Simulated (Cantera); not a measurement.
Input: 1 mol SiC, 0.22 mol CO2, 1 mol N2, equilibrated at 0.230 Pa.

Method: chemical equilibrium by Gibbs-energy minimisation in Cantera with the NASA 1993 tables (ideal gas, pure condensed phases). Candidate condensed phases: C, Si, SiC, SiO2, Si2N2O, Si3N4; 34 gas species. The numbers say what is thermodynamically allowed, not how fast it happens.

Q: At 1448 K, list the 4 most abundant gas species with their mole fractions, and the condensed phases.

A: N2 0.694, CO 0.229, SiO 0.0763, Si 0.000110. Condensed: SiC(s).
